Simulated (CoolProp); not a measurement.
The fluid at 298.15 K and 0.472 MPa is compressed adiabatically to 0.925 MPa with isentropic efficiency 1. The same conditions are run with several fluids, on thermodynamics alone (safety and materials aside).

The numbers come from the reference Helmholtz-energy equation of state of each fluid (chlorine: Thol 2021; CF4 (R14): Platzer 1990; R143a: Lemmon and Jacobsen 2000; ammonia: Gao 2020; CHF3 (R23): Penoncello 2003) in CoolProp. The equations of Platzer and Polt are older, rougher fits.

```
fluid       work (kJ/kg)  final temperature (K)  final density (kg/m³)
----------  ------------  ---------------------  ---------------------
chlorine            23.9                  352.5                   24.1
CF4 (R14)           19.5                  327.1                   30.7
R143a               18.5                  323.3                   33.1
ammonia              100                  347.6                   5.77
CHF3 (R23)          24.1                  333.3                   24.6
```
